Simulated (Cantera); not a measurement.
**Stirred combustor or abatement burner**

A perfectly stirred reactor is fed with C₂H₆ : O₂ : N₂ = 1 : 6.73 : 25.3 (molar parts), equivalence ratio 0.52, at 14.8 atm; it is adiabatic with a 798 K inlet, and is followed from long to short residence time, starting on the burning branch (τ in s: 0.36, 0.11, 0.035, 0.011, 0.0034, 0.001, 0.00033, 0.0001, 3.2e-05, 9.9e-06, 3.1e-06).

Computed with Cantera and GRI-Mech 3.0 (53 species, 325 reactions). The pressure lies above the range GRI-Mech 3.0 was tuned for (to about 10 atm).

| τ (s) | T (K) | x C₂H₆ | x O₂ | x OH | x NO | x CH₄ |
|---|---|---|---|---|---|---|
| 0.36 | 1950 | 3.59e-8 | 0.0958 | 0.000635 | 0.000739 | 1.75e-8 |
| 0.11 | 1951 | 1.15e-7 | 0.0960 | 0.000650 | 0.000278 | 5.44e-8 |
| 0.035 | 1951 | 3.47e-7 | 0.0961 | 0.000682 | 0.000107 | 1.51e-7 |
| 0.011 | 1949 | 1.01e-6 | 0.0962 | 0.000764 | 4.67e-5 | 3.56e-7 |
| 0.0034 | 1946 | 2.71e-6 | 0.0963 | 0.000940 | 2.65e-5 | 6.75e-7 |
| 0.0010 | 1938 | 7.06e-6 | 0.0966 | 0.00124 | 1.87e-5 | 1.17e-6 |
| 0.00033 | 1922 | 1.64e-5 | 0.0973 | 0.00160 | 1.42e-5 | 2.13e-6 |
| 0.00010 | 1886 | 4.33e-5 | 0.0993 | 0.00193 | 8.44e-6 | 5.84e-6 |
| 3.2e-5 | 1775 | 0.000183 | 0.107 | 0.00143 | 2.09e-6 | 4.20e-5 |
| 9.9e-6 | 798 | 0.0303 | 0.204 | <1e-12 | <1e-12 | <1e-12 |
| 3.1e-6 | 798 | 0.0303 | 0.204 | <1e-12 | <1e-12 | <1e-12 |
x: mole fraction; the columns are a selection and need not sum to one.
